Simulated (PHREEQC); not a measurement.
0.061 g of hydrous ferric oxide (600 m²/g; 0.2 weak and 0.005 strong sites per Fe, Dzombak-Morel constants, diffuse double layer) in 1 kg of water with 0.001 mol/kgw of an inert sodium salt and 3.7e-06 mol/kgw MnCl2 and 3.3e-06 mol/kgw NiCl2, at 25 °C; the pH is set by adding NaOH or the inert anion's acid. No oxygen is let in. CO2 from the air is kept out. Nothing may precipitate in this run.

Base run: PHREEQC, ion-association model, wateq4f.dat. Each further column changes one thing. The table gives Ni sorbed (%).

| pH | base | no electrostatic term (-no_edl) | background salt from 0.001 to 0.0001 mol/kgw | oxide from 0.061 to 0.3 g/kgw | 0.00032 mol/kgw NaAsO2 added |
|---|---|---|---|---|---|
| 3 | 0.0 | 0.0 | 0.0 | 0.0 | 0.0 |
| 4.33 | 0.0 | 0.0 | 0.0 | 0.0 | 0.0 |
| 5 | 0.1 | 0.4 | 0.1 | 0.4 | 0.2 |
| 5.67 | 1.3 | 6.9 | (withheld) | (withheld) | 3.7 |
| 7 | 60.1 | (withheld) | 60.8 | 93.9 | 55.4 |
| 8.33 | 99.2 | 99.0 | (withheld) | 100.0 | 77.1 |
| 9 | 100.0 | 99.6 | 100.0 | 100.0 | 94.6 |
| 9.67 | 100.0 | 99.2 | 100.0 | 100.0 | 99.7 |
| 11 | 100.0 | 30.2 | 100.0 | 100.0 | 100.0 |

Task: Fill in the missing entries.

Result: 
- 5.67, background salt from 0.001 to 0.0001 mol/kgw: 1.1
- 5.67, oxide from 0.061 to 0.3 g/kgw: 5.9
- 7, no electrostatic term (-no_edl): 80.7
- 8.33, background salt from 0.001 to 0.0001 mol/kgw: 99.3

The oxide is taken as insoluble; below pH 4 it would dissolve. In at least one series the solution becomes supersaturated in solids that the run did not let form, among them Ni(OH)2.
